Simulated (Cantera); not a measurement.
Feed: 1 mol Pb, 5.1 mol NH3, 1.5 mol CO, equilibrated at 0.000600 bar.

Equilibrium computed with Cantera from the NASA thermochemical tables; the gas is ideal and each condensed phase is pure. Candidate condensed phases: C, C6H6, C7H8, C8H18, H2O, Pb, PbO, PbO2, Pb3O4; 139 gas species. Kinetics and transport are ignored. All values below are at 700 °C.

Base state: H2 0.644, N2 0.215, CO 0.126, Pb 0.0146, CH4 3.20e-5, H2O 3.04e-5 (mole fractions); condensed: Pb(l).

Q: What changes in the equilibrium state with this change: Pb replaced by Fe?

A: 
```json
[
 {"species": "H2", "before": "0.644", "after": "0.654"},
 {"species": "N2", "before": "0.215", "after": "0.218"},
 {"species": "CO", "before": "0.126", "after": "0.128"},
 {"species": "Pb", "before": "0.0146", "after": "0"},
 {"species": "CH4", "before": "3.20e-5", "after": "3.30e-5"},
 {"species": "H2O", "before": "3.04e-5", "after": "3.13e-5"},
 {"species": "Pb(l), mol", "before": "0.827", "after": "0"},
 {"species": "Fe(α), mol", "before": "0", "after": "1.00"}
]
```
Further candidate phases: Fe, Fe(CO)5, FeO, Fe(OH)2, Fe(OH)3, Fe2O3, Fe3O4.
